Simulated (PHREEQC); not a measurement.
Part of a PHREEQC output (ion-association model, phreeqc.dat) (species under 1e-09 mol/kgw left out):

```
Initial solution 1.

-----------------------------Solution composition------------------------------

	Elements           Molality       Moles

	B                 5.500e-02   5.500e-02
	Cl                6.300e-05   6.300e-05
	F                 4.040e-02   4.040e-02
	Si                6.400e-03   6.400e-03

----------------------------Description of solution----------------------------

                                       pH  =   1.985      Charge balance
                                       pe  =   4.000
    Specific Conductance (µS/cm,  15°C)  = 2897
                        Density (g/cm³)  =   1.00123
                               Volume (L)  =   1.00310
                        Activity of water  =   0.999
                 Ionic strength (mol/kgw)  =   1.379e-02
                       Mass of water (kg)  =   1.000e+00
                 Total alkalinity (eq/kg)  =  -4.046e-02
                       Temperature (°C)  =  15.00
                  Electrical balance (eq)  =   2.851e-14
 Percent error, 100*(Cat-|An|)/(Cat+|An|)  =   0.00
                               Iterations  =  13
                                  Total H  = 1.111891e+02
                                  Total O  = 5.566963e+01

----------------------------Distribution of species----------------------------

                                               Log       Log       Log    mole V
   Species          Molality    Activity  Molality  Activity     Gamma  cm³/mol

   H+              1.144e-02   1.034e-02    -1.942    -1.985    -0.044      0.00
   H2O             5.551e+01   9.987e-01     1.744    -0.001     0.000     18.03
B             5.500e-02
   H3BO3           4.849e-02   4.864e-02    -1.314    -1.313     0.001     38.36
   BF4-            5.210e-03   4.636e-03    -2.283    -2.334    -0.051     (0)
   BF3OH-          8.592e-04   7.646e-04    -3.066    -3.117    -0.051     (0)
   BF2(OH)2-       4.416e-04   3.930e-04    -3.355    -3.406    -0.051     (0)
   BF(OH)3-        2.769e-06   2.464e-06    -5.558    -5.608    -0.051     (0)
   H2BO3-          2.518e-09   2.241e-09    -8.599    -8.650    -0.051     (0)
Cl            6.300e-05
   Cl-             6.300e-05   5.596e-05    -4.201    -4.252    -0.051     17.75
F             4.040e-02
   BF4-            5.210e-03   4.636e-03    -2.283    -2.334    -0.051     (0)
   SiF6-2          2.350e-03   1.490e-03    -2.629    -2.827    -0.198     42.07
   HF              1.838e-03   1.844e-03    -2.736    -2.734     0.001     11.97
   BF3OH-          8.592e-04   7.646e-04    -3.066    -3.117    -0.051     (0)
   BF2(OH)2-       4.416e-04   3.930e-04    -3.355    -3.406    -0.051     (0)
   F-              1.598e-04   1.418e-04    -3.796    -3.848    -0.052     -1.43
   BF(OH)3-        2.769e-06   2.464e-06    -5.558    -5.608    -0.051     (0)
   HF2-            1.030e-06   9.168e-07    -5.987    -6.038    -0.051     21.56
Si            6.400e-03
   H4SiO4          4.050e-03   4.063e-03    -2.392    -2.391     0.001     53.05
   SiF6-2          2.350e-03   1.490e-03    -2.629    -2.827    -0.198     42.07

------------------------------Saturation indices-------------------------------

  Phase               SI** log IAP   log K(288 K,   1 atm)

  Chalcedony        1.28     -2.39   -3.67  SiO2
  H2(g)           -12.00    -15.08   -3.07  H2
  H2O(g)           -1.77     -0.00    1.77  H2O
  O2(g)           -62.76    -65.57   -2.81  O2
  Quartz            1.74     -2.39   -4.13  SiO2
  SiO2(a)           0.41     -2.39   -2.80  SiO2

**For a gas, SI = log10(fugacity). Fugacity = pressure * phi / 1 atm.
  For ideal gases, phi = 1.
```

Task: What share of the Si does its main species hold, and what mean charge does dissolved Si carry?

Result: H4SiO4 holds 63 % of the Si; over all its species the charge per Si is -0.73.

Precipitation was switched off in this run. Saturation is exceeded, for instance for SiO2(a), Quartz (slow to form); the values hold only as long as no solid forms. SiF6-2 is the database's only silicon fluoride. Real BF4- forms and hydrolyses slowly; the run takes it at equilibrium. Rows of some solids may be left out of the saturation table. The pe isn't typed and stays at its default of 4, so the indices of metals, sulfur and redox gases mean little. The printed conductance leaves out ions that have no diffusion coefficient in the database. Solids whose constants lack an enthalpy keep their 25 °C log K in the table.
